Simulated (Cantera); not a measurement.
A closed system holds: 1 mol C2H4, 6.1 mol H2, held at 1323 K and 11000 Pa.

Cantera equilibrium calculation (NASA polynomials, part measured and part estimated; ideal gas, pure solids and liquids). Candidate condensed phases: C, C6H6, C7H8, C8H18; 76 gas species. Kinetics and transport are ignored.

Base state: H2 0.999, CH4 0.000747 (mole fractions); condensed: C(graphite).

**Question.** What changes in the equilibrium state with this change: C2H4 replaced by acetone?

**Answer.** 
| species | before | after |
|---|---|---|
| H2 | 0.999 | 0.900 |
| CO | 0 | 0.0990 |
| CH4 | 0.000747 | 0.000606 |
| H2O | 0 | 7.19e-5 |
| C(graphite), mol | 1.99 | 1.99 |
The feed counts by its element totals alone. Further candidate phases: H2O.
